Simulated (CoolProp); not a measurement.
A single-stage vapour-compression cycle with the fluid: evaporating at 260.15 K (dew point), condensing at 318.15 K (bubble point), superheat 0 K, subcooling 5 K, compressor efficiency 0.65, no pressure losses. The same conditions are run with several fluids, on thermodynamics alone (safety and materials aside).

Model: reference Helmholtz-energy equation of state of each fluid (R1336mzz(E): Akasaka 2023; 1-butene: Lemmon 2005; isopentane: Lemmon 2006; R11: Jacobsen 1992; trans-2-butene: Lemmon 2005; vinyl chloride: Thol 2022), in CoolProp.

```tsv
fluid	cooling COP	pressure ratio	discharge temperature (K)	refrigerating effect (kJ/kg)	volumetric capacity (kJ/m³)
R1336mzz(E)	2.18	9.29	323.2	98.5	306
1-butene	2.37	6.75	343.9	279	580
isopentane	2.36	9.29	329.9	255	164
R11	2.51	9.14	364.3	148	212
trans-2-butene	2.40	7.30	344.7	297	458
vinyl chloride	2.46	6.55	389.4	274	858
```
